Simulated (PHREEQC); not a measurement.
**Geothermal or formation water: an equilibrium model**

Synthetic water in mg/L, 50 °C, pH 8.64, pe 2.5: Na 6200; K 1460; Ca 23.4; Mg 419; Cl 11100; S(6) as SO4 838; Alkalinity as HCO3 72; Sr 513; N(-3) as NH4 1.58; Si as SiO2 64; Mn(2) 180; Ba 5.5.

Cl is adjusted to close the charge balance.
Valence states are taken as typed.

The numbers come from PHREEQC with the ion-association model, phreeqc.dat.

Precipitation was switched off in this run.

Problem. What activity of water, specific conductance does the model give?

Solution. activity of water 0.988; specific conductance 53800 µS/cm.

Problem. In which forms is Ca present?

Solution. Ca+2 95 %, CaSO4 4.7 % of the Ca.

The solution is supersaturated, for example in Rhodochrosite, Barite, so a real one may precipitate; this is no full list. Away from 25 °C the constants follow the database's enthalpies or fits; those with neither stay at their 25 °C values.
